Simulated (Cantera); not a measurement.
Charge: 1 mol CHF₃, held at 1775 K.

Points: P (Pa) = 1, 6.8, 46, 320, 2200, 15000, 100000.

Cantera's Mixture.equilibrate('TP', solver="vcs", rtol=1e-11, max_steps=5000) on the NASA tables stopped like this:

```
ERROR: FAILURE its = 5001!

*******************************************************************************
CanteraError thrown by MultiPhase::equilibrate:
VCS solver failed. Return code: -1
*******************************************************************************
```

**Question.** What got this run through?

**Answer.** Several could match; the one computed here: The failure is numerical, not chemical. The same input converged with solver="gibbs", rtol=1e-10, max_steps=50000, and the result passed a check of the equilibrium conditions:
```
T = 1775 K  P = 1 Pa  gas = 2.138 mol
   x: HF 4.677e-01  F 3.110e-01  CF2 1.290e-01  CF4 9.039e-02  CF3 1.529e-03
   condensed (mol): C(gr) 0.5269
T = 1775 K  P = 6.8 Pa  gas = 1.686 mol
   x: HF 5.931e-01  CF4 2.321e-01  F 9.348e-02  CF2 7.925e-02  CF3 1.920e-03
   condensed (mol): C(gr) 0.4716
T = 1775 K  P = 46 Pa  gas = 1.555 mol
   x: HF 6.431e-01  CF4 2.973e-01  CF2 3.448e-02  F 2.371e-02  CF3 1.433e-03
   condensed (mol): C(gr) 0.4818
T = 1775 K  P = 320 Pa  gas = 1.517 mol
   x: HF 6.592e-01  CF4 3.207e-01  CF2 1.358e-02  F 5.641e-03
   condensed (mol): C(gr) 0.4915
T = 1775 K  P = 2200 Pa  gas = 1.506 mol
   x: HF 6.641e-01  CF4 3.287e-01  CF2 5.243e-03  F 1.337e-03
   condensed (mol): C(gr) 0.4963
T = 1775 K  P = 15000 Pa  gas = 1.502 mol
   x: HF 6.658e-01  CF4 3.315e-01  CF2 2.017e-03
   condensed (mol): C(gr) 0.4985
T = 1775 K  P = 100000 Pa  gas = 1.501 mol
   x: HF 6.663e-01  CF4 3.326e-01
   condensed (mol): C(gr) 0.4993
```

The gas is ideal and each condensed phase is pure. Gases not in the tables: C2F6 and larger saturated fluorocarbons.
